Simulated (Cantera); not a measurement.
A perfectly stirred reactor is fed with 4.85 % C2H6, 20.0 % O2, 75.2 % N2, equivalence ratio 0.85, at 2.20 bar; it is adiabatic with a 425 K inlet, and is followed from long to short residence time, starting on the burning branch (τ in s: 0.13, 0.051, 0.02, 0.0076, 0.003, 0.0011, 0.00044, 0.00017, 6.6e-05, 2.6e-05).

Cantera simulation using GRI-Mech 3.0 (53 species, 325 reactions); the numbers are that mechanism's predictions, not measurements.

x: mole fraction; the columns are a selection and need not sum to one.

| τ (s) | T (K) | x C2H6 | x O2 | x H2 | x H2O2 | x CH3 | x O |
|---|---|---|---|---|---|---|---|
| 0.13 | 2193 | 1.15e-7 | 0.0291 | 0.000688 | 1.21e-7 | 4.25e-7 | 0.000336 |
| 0.051 | 2190 | 2.84e-7 | 0.0296 | 0.000788 | 1.26e-7 | 9.55e-7 | 0.000387 |
| 0.020 | 2181 | (withheld) | 0.0302 | (withheld) | (withheld) | (withheld) | (withheld) |
| 0.0076 | 2162 | 1.64e-6 | 0.0311 | 0.00147 | 1.62e-7 | 3.57e-6 | 0.000735 |
| 0.0030 | 2131 | 3.65e-6 | 0.0324 | 0.00220 | 2.04e-7 | 6.24e-6 | 0.00114 |
| 0.0011 | 2083 | 8.49e-6 | 0.0344 | 0.00331 | 2.77e-7 | 1.23e-5 | 0.00180 |
| 0.00044 | 2027 | 1.85e-5 | 0.0370 | 0.00457 | 3.73e-7 | 2.52e-5 | 0.00258 |
| 0.00017 | 1954 | 4.40e-5 | 0.0407 | 0.00598 | 5.15e-7 | 5.72e-5 | 0.00337 |
| 6.6e-5 | 1857 | (withheld) | (withheld) | (withheld) | (withheld) | (withheld) | 0.00346 |
| 2.6e-5 | 425 | 0.0485 | 0.200 | <1e-12 | <1e-12 | <1e-12 | <1e-12 |

### Question
Fill in the missing entries.

### Answer

- 0.020, x C2H6: 6.84e-7
- 0.020, x H2: 0.00101
- 0.020, x H2O2: 1.37e-7
- 0.020, x CH3: 1.93e-6
- 0.020, x O: 0.000499
- 6.6e-5, x C2H6: 0.000127
- 6.6e-5, x O2: 0.0475
- 6.6e-5, x H2: 0.00741
- 6.6e-5, x H2O2: 7.35e-7
- 6.6e-5, x CH3: 0.000153
